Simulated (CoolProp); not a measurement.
A single-stage vapour-compression cycle with the fluid: evaporating at 219.15 K (dew point), condensing at 245.15 K (bubble point), superheat 10 K, subcooling 5 K, compressor efficiency 0.85, no pressure losses. The same conditions are run with several fluids, on thermodynamics alone (safety and materials aside).

The numbers come from the reference Helmholtz-energy equation of state of each fluid (nitrous oxide: Lemmon 2006; ammonia: Gao 2020; dimethyl ether: Wu 2011; isobutane: Bücker 2006; R1123: Akasaka 2020; R410A: Lemmon 2003) in CoolProp. Blends and air are pseudo-pure fits.

```tsv
fluid	cooling COP	pressure ratio	discharge temperature (K)	refrigerating effect (kJ/kg)	volumetric capacity (kJ/m³)
nitrous oxide	6.19	2.54	293.2	303	4170
ammonia	6.20	4.11	334.9	1360	392
dimethyl ether	6.62	3.78	283.7	464	264
isobutane	6.74	3.83	268.3	370	152
R1123	6.54	2.98	273.7	200	1300
R410A	6.48	3.32	284.5	254	884
```
